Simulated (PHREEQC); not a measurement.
PHREEQC input (Pitzer model, pitzer.dat):

```
SOLUTION 1
  temp 25
  units mol/kgw
  pH 7 charge
  S(6) 1.1
  Na 2.2
END
```

Output (species under 1e-08 mol/kgw left out):

```
Initial solution 1.

-----------------------------Solution composition------------------------------

	Elements           Molality       Moles

	Na                2.200e+00   2.200e+00
	S(6)              1.100e+00   1.100e+00

----------------------------Description of solution----------------------------

                                       pH  =   7.373      Charge balance
                                       pe  =   4.000
    Specific Conductance (µS/cm,  25°C)  = 83269
                        Density (g/cm³)  =   1.12278
                               Volume (L)  =   1.02981
                        Activity of water  =   0.963
                 Ionic strength (mol/kgw)  =   3.300e+00
                       Mass of water (kg)  =   1.000e+00
                 Total alkalinity (eq/kg)  =   4.705e-15
                       Temperature (°C)  =  25.00
                  Electrical balance (eq)  =  -1.187e-09
 Percent error, 100*(Cat-|An|)/(Cat+|An|)  =  -0.00
                               Iterations  =  11
                         Gamma iterations  =   4
                      Osmotic coefficient  =   0.63764
                         Density of water  =   0.99704
                                  Total H  = 1.110124e+02
                                  Total O  = 5.990622e+01

----------------------------Distribution of species----------------------------

                                                    MacInnes  MacInnes
                                MacInnes       Log       Log       Log    mole V
   Species          Molality    Activity  Molality  Activity     Gamma  cm³/mol

   OH-             4.304e-07   2.298e-07    -6.366    -6.639    -0.273      1.17
   H+              9.941e-08   4.241e-08    -7.003    -7.373    -0.370      0.00
   H2O             5.551e+01   9.628e-01     1.744    -0.016     0.000     18.07
Na            2.200e+00
   Na+             2.200e+00   9.833e-01     0.342    -0.007    -0.350      0.57
S(6)          1.100e+00
   SO4-2           1.100e+00   4.001e-02     0.041    -1.398    -1.439     23.26
   HSO4-           3.310e-07   1.616e-07    -6.480    -6.791    -0.311     41.68

------------------------------Saturation indices-------------------------------

  Phase               SI** log IAP   log K(298 K,   1 atm)

  H2O(g)           -1.52     -0.02    1.50  H2O
  Mirabilite       -0.34     -1.58   -1.24  Na2SO4:10H2O
  Thenardite       -1.11     -1.41   -0.30  Na2SO4

**For a gas, SI = log10(fugacity). Fugacity = pressure * phi / 1 atm.
  For ideal gases, phi = 1.
```

No solid was allowed to form. Rows of some solids may be left out of the saturation table. The pe isn't typed and stays at its default of 4, so the indices of metals, sulfur and redox gases mean little.
